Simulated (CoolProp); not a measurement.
The fluid at 499.96 K and 0.243 MPa is throttled through a valve to 0.164 MPa with no heat exchange. The same conditions are run with several fluids, on thermodynamics alone (safety and materials aside).

Values from CoolProp's reference Helmholtz-energy equation of state of each fluid (octamethyltrisiloxane (MDM): Thol 2017; isopentane: Lemmon 2006; isohexane: Lemmon 2006; R410A: Lemmon 2003; acetone: Lemmon 2006). Blends and air are pseudo-pure fits.

```csv
fluid,temperature change (K),final density (kg/m³)
octamethyltrisiloxane (MDM),-1.2,10.0
isopentane,(withheld),2.89
isohexane,-0.6,(withheld)
R410A,(withheld),(withheld)
acetone,(withheld),2.33
```

Complete the blanks.


- isopentane, temperature change (K): -0.5
- isohexane, final density (kg/m³): 3.47
- R410A, temperature change (K): -0.3
- R410A, final density (kg/m³): 2.87
- acetone, temperature change (K): -1.0
